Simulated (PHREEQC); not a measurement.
0.91 mol of Quartz (SiO2) reacts with 1 kg of water at 60 °C by the database's rate law, with 8 m² per mol, salt factor 1. O2 is buffered at 0.21 atm. CO2 is held at log p = -2.5 (atm). Nothing may precipitate in this run.

Model: ion-association model, phreeqc.dat, run in PHREEQC.

| time (s) | pH | dissolved Si (mol/kgw) | SI of Quartz |
|---|---|---|---|
| 30000 | 5.29 | 2.01e-7 | -3.18 |
| 75400 | 5.29 | 5.05e-7 | -2.78 |
| 119000 | 5.29 | 7.96e-7 | -2.58 |
| 300000 | 5.29 | 2.00e-6 | -2.18 |
| 754000 | 5.29 | 5.01e-6 | -1.78 |
| 1190000 | 5.29 | 7.87e-6 | -1.58 |
| 3000000 | 5.29 | 1.95e-5 | -1.19 |
| 7540000 | 5.29 | 4.65e-5 | -0.81 |
| 1.19e7 | 5.29 | 7.01e-5 | -0.64 |
| 3.00e7 | 5.29 | 0.000147 | -0.31 |

Species that the database lacks are ignored. Away from 25 °C the constants follow the database's enthalpies or fits; those with neither stay at their 25 °C values.
